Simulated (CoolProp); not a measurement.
The fluid at 298.15 K and 0.234 MPa is compressed adiabatically to 0.53 MPa with isentropic efficiency 0.8. The same conditions are run with several fluids, on thermodynamics alone (safety and materials aside).

Values from CoolProp's reference Helmholtz-energy equation of state of each fluid (isobutane: Bücker 2006; CF4 (R14): Platzer 1990; chloromethane (R40): Thol 2014; carbonyl sulfide: Lemmon 2006; CHF3 (R23): Penoncello 2003). The equations of Platzer and Polt are older, rougher fits.

```csv
fluid,work (kJ/kg),final temperature (K),final density (kg/m³)
isobutane,41.3,(withheld),(withheld)
CF4 (R14),(withheld),340.7,16.7
chloromethane (R40),52.0,361.9,9.33
carbonyl sulfide,44.4,362.6,10.9
CHF3 (R23),37.9,349.3,13.1
```

**Question.** Some entries are withheld; supply them.

**Answer.** 
- isobutane, final temperature (K): 326.8
- isobutane, final density (kg/m³): 12.8
- CF4 (R14), work (kJ/kg): 30.1
